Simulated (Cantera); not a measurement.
A closed system holds: 1 mol SiC, 0.56 mol O₂, 400 mol H₂, 0.015 mol H₂O.

Method: chemical equilibrium by Gibbs-energy minimisation in Cantera with the NASA 1993 tables (ideal gas, pure condensed phases). Candidate condensed phases: C, C₆H₆, C₇H₈, C₈H₁₈, H₂O, Si, SiC, SiO₂; 123 gas species. Mutual solubility and eutectic melting of coexisting phases are not modelled. The tables hold silica as quartz up to 1696 K and as liquid above; real silica turns to tridymite and cristobalite and melts near 1996 K. Gases not in the tables: Si(OH)₄. Kinetics and transport are ignored.

Question: What condenses at these points (T in °C, P in Pa): (1050, 0.10); (1400, 1000000); (1400, 0.10); (900, 320); (1400, 42)?

Answer: 
```
T (°C)  P in Pa  condensed phases  Si condensed (%)
------  -------  ----------------  ----------------
1050       0.10               SiC              43.0
1400    1000000        SiC + SiO₂              84.7
1400       0.10          gas only               0.0
900         320        SiC + SiO₂              99.8
1400         42               SiC              38.9
```
